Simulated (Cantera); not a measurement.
Cantera run:

```python
import numpy as np
import cantera as ct

gas_names = """
    O3 N2 N O
""".split()
cond_names = """
    VN(s) V2O5(s) V2O5(L) VO(s) VO(L)
""".split()


# ... load() reads the species with a 1 bar reference pressure and builds the phases ...
species = {s.name: s for s in load("nasa_gas.yaml", gas_names) + load("nasa_condensed.yaml", cond_names)}
# Each term lists the table entries of one substance; the one whose range holds T is used.
reactions = {
    '5 O3(g) + 6 VN = 3 V2O5 + 3 N2(g)':
        [(-5, ['O3']), (-6, ['VN(s)']), (3, ['V2O5(s)', 'V2O5(L)']), (3, ['N2'])],
    'N(g) + VO = O(g) + VN':
        [(-1, ['N']), (-1, ['VO(s)', 'VO(L)']), (1, ['O']), (1, ['VN(s)'])],
}


def pick(names, T):
    return next(species[n] for n in names if species[n].thermo.min_temp <= T <= species[n].thermo.max_temp)


results = []
for label, terms in reactions.items():
    print(label)
    print("     T/K   dH/kJ  dS/(J/K)   dG/kJ   log10 K")
    for T in [300, 648, 698, 748, 798, 848, 898, 948, 998]:
        used = [(nu, pick(names, T)) for nu, names in terms]
        dH = sum(nu * s.thermo.h(T) for nu, s in used) / 1e6
        dS = sum(nu * s.thermo.s(T) for nu, s in used) / 1e3
        dG = dH - T * dS / 1e3
        logK = -dG * 1e6 / (ct.gas_constant * T * np.log(10))
        results.append((label, T, dH, dS, dG, logK, [s.name for _, s in used]))
        print(f"{T:8g} {dH:8.1f} {dS:8.1f} {dG:8.1f} {logK:8.2f}")
```

Output:

```
5 O3(g) + 6 VN = 3 V2O5 + 3 N2(g)
     T/K   dH/kJ  dS/(J/K)   dG/kJ   log10 K
     300  -4057.8   -451.8  -3922.3   682.91
     648  -4037.6   -406.8  -3774.0   304.21
     698  -4035.0   -403.0  -3753.7   280.90
     748  -4032.5   -399.5  -3733.7   260.72
     798  -4030.1   -396.4  -3713.8   243.09
     848  -4027.6   -393.4  -3694.0   227.54
     898  -4025.1   -390.6  -3674.4   213.73
     948  -3829.0   -182.5  -3656.0   201.44
     998  -3825.4   -178.8  -3647.0   190.88
N(g) + VO = O(g) + VN
     T/K   dH/kJ  dS/(J/K)   dG/kJ   log10 K
     300     -8.9      5.9    -10.7     1.86
     648    -10.8      1.7    -11.9     0.96
     698    -11.0      1.3    -11.9     0.89
     748    -11.3      1.0    -12.0     0.84
     798    -11.6      0.6    -12.0     0.79
     848    -11.8      0.3    -12.1     0.74
     898    -12.1     -0.1    -12.1     0.70
     948    -12.5     -0.4    -12.1     0.66
     998    -12.8     -0.8    -12.0     0.63
```

Standard-state values (1 bar) from the NASA 1993 polynomials, evaluated with Cantera. VN, VO: taken at fixed stoichiometry. Condensed species are held in their standard states even where they would react or evaporate.
